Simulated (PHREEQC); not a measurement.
Part of a PHREEQC output (ion-association model, wateq4f.dat) (species under 1e-09 mol/kgw left out):

```
Initial solution 1.

-----------------------------Solution composition------------------------------

	Elements           Molality       Moles

	Cl                2.700e-02   2.700e-02
	S(6)              8.600e-02   8.600e-02
	Zn                8.600e-02   8.600e-02

----------------------------Description of solution----------------------------

                                       pH  =   1.947      Charge balance
                                       pe  =   4.000
                        Activity of water  =   0.997
                 Ionic strength (mol/kgw)  =   1.943e-01
                       Mass of water (kg)  =   1.000e+00
                 Total alkalinity (eq/kg)  =  -2.700e-02
                       Temperature (°C)  =  25.00
                  Electrical balance (eq)  =   4.492e-13
 Percent error, 100*(Cat-|An|)/(Cat+|An|)  =   0.00
                               Iterations  =  11
                                  Total H  = 1.110394e+02
                                  Total O  = 5.585022e+01

----------------------------Distribution of species----------------------------

                                               Log       Log       Log    mole V
   Species          Molality    Activity  Molality  Activity     Gamma  cm³/mol

   H+              1.415e-02   1.130e-02    -1.849    -1.947    -0.098      0.00
   H2O             5.551e+01   9.971e-01     1.744    -0.001     0.000     18.07
Cl            2.700e-02
   Cl-             2.588e-02   1.848e-02    -1.587    -1.733    -0.146     (0)
   ZnCl+           1.087e-03   7.834e-04    -2.964    -3.106    -0.142     (0)
   ZnCl2           1.450e-05   1.516e-05    -4.839    -4.819     0.019     (0)
   ZnCl3-          4.363e-07   3.144e-07    -6.360    -6.503    -0.142     (0)
   ZnCl4-2         9.678e-09   2.912e-09    -8.014    -8.536    -0.522     (0)
S(6)          8.600e-02
   ZnSO4           3.018e-02   3.156e-02    -1.520    -1.501     0.019     (0)
   SO4-2           2.893e-02   8.549e-03    -1.539    -2.068    -0.529     (0)
   HSO4-           1.285e-02   9.393e-03    -1.891    -2.027    -0.136     (0)
   Zn(SO4)2-2      7.020e-03   2.193e-03    -2.154    -2.659    -0.505     (0)
Zn            8.600e-02
   Zn+2            4.769e-02   1.575e-02    -1.322    -1.803    -0.481     (0)
   ZnSO4           3.018e-02   3.156e-02    -1.520    -1.501     0.019     (0)
   Zn(SO4)2-2      7.020e-03   2.193e-03    -2.154    -2.659    -0.505     (0)
   ZnCl+           1.087e-03   7.834e-04    -2.964    -3.106    -0.142     (0)
   ZnCl2           1.450e-05   1.516e-05    -4.839    -4.819     0.019     (0)
   ZnCl3-          4.363e-07   3.144e-07    -6.360    -6.503    -0.142     (0)
   ZnCl4-2         9.678e-09   2.912e-09    -8.014    -8.536    -0.522     (0)
   ZnOH+           2.038e-09   1.524e-09    -8.691    -8.817    -0.126     (0)

------------------------------Saturation indices-------------------------------

  Phase               SI** log IAP   log K(298 K,   1 atm)

  Bianchite        -2.11     -3.88   -1.76  ZnSO4:6H2O
  Goslarite        -1.92     -3.88   -1.96  ZnSO4:7H2O
  H2(g)           -11.89    -15.04   -3.15  H2
  H2O(g)           -1.51     -0.00    1.51  H2O
  O2(g)           -59.40    -62.29   -2.89  O2
  Zincite(c)       -9.05      2.09   11.14  ZnO
  Zincosite        -6.88     -3.87    3.01  ZnSO4
  Zn(OH)2-a       -10.36      2.09   12.45  Zn(OH)2
  Zn(OH)2-b        -9.66      2.09   11.75  Zn(OH)2
  Zn(OH)2-c       -10.11      2.09   12.20  Zn(OH)2
  Zn(OH)2-e        -9.41      2.09   11.50  Zn(OH)2
  Zn(OH)2-g        -9.62      2.09   11.71  Zn(OH)2
  Zn2(OH)2SO4      -9.28     -1.78    7.50  Zn2(OH)2SO4
  Zn2(OH)3Cl      -14.70      0.50   15.20  Zn2(OH)3Cl
  Zn3O(SO4)2      -24.67     -5.65   19.02  ZnO:2ZnSO4
  Zn4(OH)6SO4     -26.01      2.39   28.40  Zn4(OH)6SO4
  Zn5(OH)8Cl2     -35.42      3.08   38.50  Zn5(OH)8Cl2
  ZnCl2           -12.30     -5.27    7.03  ZnCl2
  ZnMetal         -35.56     -9.80   25.76  Zn
  ZnO(a)           -9.22      2.09   11.31  ZnO
  ZnSO4:H2O        -3.30     -3.87   -0.57  ZnSO4:H2O

**For a gas, SI = log10(fugacity). Fugacity = pressure * phi / 1 atm.
  For ideal gases, phi = 1.
```

Q: What share of the S does its main species hold, and what mean charge does dissolved S carry?

A: ZnSO4 holds 35 % of the S; over all its species the charge per S is -0.99.

Precipitation was switched off in this run. Rows of some solids may be left out of the saturation table. The pe isn't typed and stays at its default of 4, so the indices of metals, sulfur and redox gases mean little.
